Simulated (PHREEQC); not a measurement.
## Arsenic or selenium liquor: an equilibrium model

Make-up at 85 °C: 0.0023 mol Na2HAsO4, 3.6e-05 mol H2SO4 and 0.08 mol CaCl2 per kg of water. Closed to the air; pH follows from the charge balance.

The numbers come from PHREEQC with the ion-association model, wateq4f.dat.

Question: Give the saturation index SI = log(IAP/K) of Gypsum (CaSO4:2H2O), Portlandite (Ca(OH)2), Halite (NaCl), before anything precipitates. Which could form?

Answer: Gypsum -2.39; Portlandite -4.89; Halite -5.16. All of them are undersaturated. (pH 7.89.)

Constants without temperature data keep their 25 °C values here. The database has no arsenate complexes of Ca.
